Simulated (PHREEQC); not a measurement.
Part of a PHREEQC output (ion-association model, phreeqc.dat) (species under 1e-09 mol/kgw left out):

```
Initial solution 1.

-----------------------------Solution composition------------------------------

	Elements           Molality       Moles

	B                 3.160e-02   3.160e-02
	Cl                2.600e-04   2.600e-04
	Na                1.606e-02   1.606e-02
	P                 2.400e-01   2.400e-01

----------------------------Description of solution----------------------------

                                       pH  =   1.569      Charge balance
                                       pe  =   4.000
    Specific Conductance (µS/cm,  45°C)  = 17394
                        Density (g/cm³)  =   1.00373
                               Volume (L)  =   1.02202
                        Activity of water  =   0.995
                 Ionic strength (mol/kgw)  =   4.774e-02
                       Mass of water (kg)  =   1.000e+00
                 Total alkalinity (eq/kg)  =  -2.242e-01
                       Temperature (°C)  =  45.00
                  Electrical balance (eq)  =  -1.631e-12
 Percent error, 100*(Cat-|An|)/(Cat+|An|)  =  -0.00
                               Iterations  =  12
                                  Total H  = 1.118114e+02
                                  Total O  = 5.656102e+01

----------------------------Distribution of species----------------------------

                                               Log       Log       Log    mole V
   Species          Molality    Activity  Molality  Activity     Gamma  cm³/mol

   H+              3.168e-02   2.697e-02    -1.499    -1.569    -0.070      0.00
   H2O             5.551e+01   9.946e-01     1.744    -0.002     0.000     18.19
B             3.160e-02
   H3BO3           3.160e-02   3.195e-02    -1.500    -1.496     0.005     40.43
   H2BO3-          1.174e-09   9.599e-10    -8.930    -9.018    -0.087     (0)
Cl            2.600e-04
   Cl-             2.600e-04   2.110e-04    -3.585    -3.676    -0.091     18.48
Na            1.606e-02
   Na+             1.606e-02   1.320e-02    -1.794    -1.880    -0.085     -0.42
   NaHPO4-         3.124e-09   2.580e-09    -8.505    -8.588    -0.083     37.40
P             2.400e-01
   H3PO4           1.925e-01   1.946e-01    -0.716    -0.711     0.005     48.25
   H2PO4-          4.748e-02   3.921e-02    -1.323    -1.407    -0.083     32.96
   HPO4-2          2.191e-07   1.003e-07    -6.659    -6.999    -0.339      6.61
   NaHPO4-         3.124e-09   2.580e-09    -8.505    -8.588    -0.083     37.40

------------------------------Saturation indices-------------------------------

  Phase               SI** log IAP   log K(318 K,   1 atm)

  H2(g)           -11.24    -14.37   -3.13  H2
  H2O(g)           -1.03     -0.00    1.03  H2O
  Halite           -7.14     -5.56    1.59  NaCl
  O2(g)           -54.59    -57.60   -3.01  O2

**For a gas, SI = log10(fugacity). Fugacity = pressure * phi / 1 atm.
  For ideal gases, phi = 1.
```

Q: What share of the P does its main species hold, and what mean charge does dissolved P carry?

A: H3PO4 holds 80 % of the P; over all its species the charge per P is -0.20.

This is a speciation only: nothing precipitates in the calculation. At this temperature some constants are extrapolated from 25 °C, and those without enthalpy data are left unchanged. Rows of some solids may be left out of the saturation table. The pe isn't typed and stays at its default of 4, so the indices of metals, sulfur and redox gases mean little. Solids whose constants lack an enthalpy keep their 25 °C log K in the table.
